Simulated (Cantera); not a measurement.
A Cantera script and what it prints.

```python
import numpy as np
import cantera as ct

gas_names = """
    C3H8 H2O2 O CH3OH
""".split()
cond_names = """

""".split()


# ... load() reads the species with a 1 bar reference pressure and builds the phases ...
species = {s.name: s for s in load("nasa_gas.yaml", gas_names) + load("nasa_condensed.yaml", cond_names)}
# Each term lists the table entries of one substance; the one whose range holds T is used.
reactions = {
    'C3H8(g) + 2 H2O2(g) = O(g) + 3 CH3OH(g)':
        [(-1, ['C3H8']), (-2, ['H2O2']), (1, ['O']), (3, ['CH3OH'])],
}


def pick(names, T):
    return next(species[n] for n in names if species[n].thermo.min_temp <= T <= species[n].thermo.max_temp)


results = []
for label, terms in reactions.items():
    print(label)
    print("     T/K   dH/kJ  dS/(J/K)   dG/kJ   log10 K")
    for T in [300, 423, 498, 573, 648, 723, 798, 873, 948, 1023, 1098]:
        used = [(nu, pick(names, T)) for nu, names in terms]
        dH = sum(nu * s.thermo.h(T) for nu, s in used) / 1e6
        dS = sum(nu * s.thermo.s(T) for nu, s in used) / 1e3
        dG = dH - T * dS / 1e3
        logK = -dG * 1e6 / (ct.gas_constant * T * np.log(10))
        results.append((label, T, dH, dS, dG, logK, [s.name for _, s in used]))
        print(f"{T:8g} {dH:8.1f} {dS:8.1f} {dG:8.1f} {logK:8.2f}")
```

Output:

```
C3H8(g) + 2 H2O2(g) = O(g) + 3 CH3OH(g)
     T/K   dH/kJ  dS/(J/K)   dG/kJ   log10 K
     300     23.6    141.1    -18.7     3.25
     423     22.6    138.2    -35.9     4.43
     498     21.7    136.3    -46.2     4.84
     573     20.7    134.4    -56.3     5.13
     648     19.8    132.9    -66.3     5.35
     723     18.8    131.5    -76.3     5.51
     798     18.0    130.4    -86.1     5.63
     873     17.1    129.4    -95.8     5.73
     948     16.3    128.5   -105.5     5.81
    1023     15.6    127.7   -115.1     5.88
    1098     14.8    127.0   -124.6     5.93
```

Standard-state values (1 bar) from the NASA 1993 polynomials, evaluated with Cantera. Condensed species are held in their standard states even where they would react or evaporate.
